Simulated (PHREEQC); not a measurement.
Part of a PHREEQC output (ion-association model, wateq4f.dat) (species under 1e-09 mol/kgw left out):

```
Initial solution 1.

-----------------------------Solution composition------------------------------

	Elements           Molality       Moles

	Al                1.140e-01   1.140e-01
	S(6)              3.810e-01   3.810e-01

----------------------------Description of solution----------------------------

                                       pH  =   0.801      Charge balance
                                       pe  =   4.000
                        Activity of water  =   0.990
                 Ionic strength (mol/kgw)  =   4.298e-01
                       Mass of water (kg)  =   1.000e+00
                 Total alkalinity (eq/kg)  =  -4.200e-01
                       Temperature (°C)  =  20.00
                  Electrical balance (eq)  =  -7.398e-13
 Percent error, 100*(Cat-|An|)/(Cat+|An|)  =  -0.00
                               Iterations  =  15
                                  Total H  = 1.114324e+02
                                  Total O  = 5.703022e+01

----------------------------Distribution of species----------------------------

                                               Log       Log       Log    mole V
   Species          Molality    Activity  Molality  Activity     Gamma  cm³/mol

   H+              2.050e-01   1.580e-01    -0.688    -0.801    -0.113      0.00
   H2O             5.551e+01   9.902e-01     1.744    -0.004     0.000     18.05
Al            1.140e-01
   AlSO4+          7.204e-02   4.886e-02    -1.142    -1.311    -0.169     (0)
   Al(SO4)2-       2.326e-02   1.578e-02    -1.633    -1.802    -0.169     (0)
   Al+3            1.643e-02   1.579e-03    -1.784    -2.802    -1.017     (0)
   AlHSO4+2        2.280e-03   6.571e-04    -2.642    -3.182    -0.540     (0)
   AlOH+2          2.909e-07   7.074e-08    -6.536    -7.150    -0.614     (0)
S(6)          3.810e-01
   HSO4-           2.128e-01   1.443e-01    -0.672    -0.841    -0.169     (0)
   AlSO4+          7.204e-02   4.886e-02    -1.142    -1.311    -0.169     (0)
   SO4-2           4.741e-02   1.045e-02    -1.324    -1.981    -0.657     (0)
   Al(SO4)2-       2.326e-02   1.578e-02    -1.633    -1.802    -0.169     (0)
   AlHSO4+2        2.280e-03   6.571e-04    -2.642    -3.182    -0.540     (0)

------------------------------Saturation indices-------------------------------

  Phase               SI** log IAP   log K(293 K,   1 atm)

  Al(OH)3(a)      -11.54     -0.41   11.13  Al(OH)3
  Basaluminite    -27.92     -5.22   22.70  Al4(OH)10SO4
  Boehmite         -9.34     -0.41    8.94  AlOOH
  Diaspore         -7.59     -0.41    7.19  AlOOH
  Gibbsite         -8.81     -0.41    8.40  Al(OH)3
  H2(g)            -9.60    -12.73   -3.13  H2
  H2O(g)           -1.65     -0.00    1.64  H2O
  Jurbanite        -0.76     -3.99   -3.23  AlOHSO4
  O2(g)           -65.71    -68.57   -2.85  O2

**For a gas, SI = log10(fugacity). Fugacity = pressure * phi / 1 atm.
  For ideal gases, phi = 1.
```

Problem. What share of the S does its main species hold, and what mean charge does dissolved S carry?

Solution. HSO4- holds 56 % of the S; over all its species the charge per S is -0.67.

This is a speciation only: nothing precipitates in the calculation. Rows of some solids may be left out of the saturation table. The pe isn't typed and stays at its default of 4, so the indices of metals, sulfur and redox gases mean little.
